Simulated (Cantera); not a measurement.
Input: 1 mol CHF3, equilibrated at 3023 K and 0.720 bar.

Equilibrium computed with Cantera from the NASA thermochemical tables; the gas is ideal and each condensed phase is pure. The tables' values for C2F4 are old estimates; treat these amounts as uncertain. Gases not in the tables: C2F6 and larger saturated fluorocarbons. Kinetics and transport are ignored.

```tsv
species	before	after
HF	0.431	0.667
CF4	0.00633	0.333
CF3	0.00660	1.51e-7
CF2	0.263	1.00e-7
F	0.260	3.20e-9
CF	0.0315	<1e-9
C3	0.000553	<1e-9
H	0.000426	<1e-9
C2F2	0.000158	<1e-9
C	8.75e-5	<1e-9
C2	5.64e-5	<1e-9
C2HF	2.05e-5	<1e-9
C(graphite), mol	0.282	0.500
```
Gas species are given as mole fractions.

**Question.** Name the change that produced these shifts.
A) pressure from 0.720 bar to 0.0360 bar
B) pressure from 0.720 bar to 0.00140 bar
C) temperature from 3023 K to 3350 K
D) temperature from 3023 K to 1198 K

**Answer.** D, temperature from 3023 K to 1198 K
